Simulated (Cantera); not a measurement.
Charge: 1 mol acetone, 0.16 mol CO₂, 16 mol H₂, equilibrated at 13.3 mbar.

These are equilibrium values from Cantera (NASA tables, ideal gas, pure condensed phases), not measurements of a reactor. Candidate condensed phases: C, C₆H₆, C₇H₈, C₈H₁₈, H₂O; 110 gas species. The feed counts by its element totals alone. Equilibrium is a limit: real reactors are often held back by kinetics, nucleation or transport. All values below are at 1673 K.

Base state: H₂ 0.934, CO 0.0649, H 0.000953, C₂H₂ (acetylene) 5.32e-5, CH₄ 1.41e-5 (mole fractions); condensed: C(graphite).

**Question.** What changes in the equilibrium state with this change: pressure from 13.3 mbar to 27.0 bar?

**Answer.** 
```csv
species,before,after
H₂,0.934,0.906
CO,0.0649,0.0658
CH₄,1.41e-5,0.0269
H,0.000953,2.09e-5
CO₂,9.56e-9,1.99e-5
H₂O,4.55e-7,0.000906
"C(graphite), mol",1.84,1.32
```
